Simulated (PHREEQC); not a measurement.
PHREEQC input (ion-association model, wateq4f.dat):

```
SOLUTION 1
  temp 5
  units mol/kgw
  pH 7 charge
  F 0.3929
  N(-3) 0.196
  Si 0.048
END
```

Output (species under 1e-10 mol/kgw left out):

```
Initial solution 1.

-----------------------------Solution composition------------------------------

	Elements           Molality       Moles

	F                 3.929e-01   3.929e-01
	N(-3)             1.960e-01   1.960e-01
	Si                4.800e-02   4.800e-02

----------------------------Description of solution----------------------------

                                       pH  =   4.292      Charge balance
                                       pe  =   4.000
                        Activity of water  =   0.994
                 Ionic strength (mol/kgw)  =   2.441e-01
                       Mass of water (kg)  =   1.000e+00
                 Total alkalinity (eq/kg)  =  -1.969e-01
                       Temperature (°C)  =   5.00
                  Electrical balance (eq)  =  -1.640e-10
 Percent error, 100*(Cat-|An|)/(Cat+|An|)  =  -0.00
                               Iterations  =   9
                                  Total H  = 1.118013e+02
                                  Total O  = 5.550622e+01

----------------------------Distribution of species----------------------------

                                               Log       Log       Log    mole V
   Species          Molality    Activity  Molality  Activity     Gamma  cm³/mol

   H+              6.427e-05   5.108e-05    -4.192    -4.292    -0.100      0.00
   H2O             5.551e+01   9.941e-01     1.744    -0.003     0.000     18.02
F             3.929e-01
   F-              9.891e-02   6.902e-02    -1.005    -1.161    -0.156     (0)
   SiF6-2          4.800e-02   1.380e-02    -1.319    -1.860    -0.541     (0)
   HF              3.543e-03   3.748e-03    -2.451    -2.426     0.024     (0)
   HF2-            1.155e-03   8.061e-04    -2.937    -3.094    -0.156     (0)
   H2F2            6.887e-05   7.285e-05    -4.162    -4.138     0.024     (0)
N(-3)         1.960e-01
   NH4+            1.960e-01   1.462e-01    -0.708    -0.835    -0.127     (0)
   NH3             3.574e-07   3.574e-07    -6.447    -6.447     0.000     (0)
Si            4.800e-02
   SiF6-2          4.800e-02   1.380e-02    -1.319    -1.860    -0.541     (0)
   H4SiO4          1.589e-09   1.681e-09    -8.799    -8.774     0.024     (0)

------------------------------Saturation indices-------------------------------

  Phase               SI** log IAP   log K(278 K,   1 atm)

  Chalcedony       -4.97     -8.77   -3.80  SiO2
  Cristobalite     -4.89     -8.77   -3.88  SiO2
  H2(g)           -16.58    -19.64   -3.06  H2
  H2O(g)           -2.07     -0.00    2.06  H2O
  NH3(g)           -8.65     -6.45    2.20  NH3
  O2(g)           -57.31    -60.02   -2.71  O2
  Quartz           -4.47     -8.77   -4.30  SiO2
  Silicagel        -5.52     -8.77   -3.25  SiO2
  SiO2(a)          -5.88     -8.77   -2.89  SiO2

**For a gas, SI = log10(fugacity). Fugacity = pressure * phi / 1 atm.
  For ideal gases, phi = 1.
```

No solid was allowed to form. Species that the database lacks are ignored. Away from 25 °C the constants follow the database's enthalpies or fits; those with neither stay at their 25 °C values. SiF6-2 is the database's only silicon fluoride. Rows of some solids may be left out of the saturation table. The pe isn't typed and stays at its default of 4, so the indices of metals, sulfur and redox gases mean little. Solids whose constants lack an enthalpy keep their 25 °C log K in the table.
